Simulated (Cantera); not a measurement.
A closed system holds: 1 mol TiN, 0.95 mol H2O, equilibrated at 1575 K and 1330 Pa.

Method: chemical equilibrium by Gibbs-energy minimisation in Cantera with the NASA 1993 tables (ideal gas, pure condensed phases). Candidate condensed phases: H2O, Ti, TiN, TiO, TiO2, Ti2O3, Ti3O5, Ti4O7; 27 gas species. Mutual solubility and eutectic melting of coexisting phases are not modelled. TiN: taken at fixed stoichiometry. The numbers say what is thermodynamically allowed, not how fast it happens.

Base state: H2 0.750, N2 0.250, H 0.000312, H2O 0.000275 (mole fractions); condensed: TiN(s) + Ti2O3(s).

Task: What changes in the equilibrium state with this change: pressure from 1330 Pa to 10000 Pa?

Result: 
```
species          before     after
-------------  --------  --------
H2                0.750     0.769
N2                0.250     0.231
H2O            0.000275  0.000523
H              0.000312  0.000115
TiN(s), mol       0.367     0.430
Ti2O3(s), mol     0.317         0
Ti3O5(s), mol         0     0.190
```
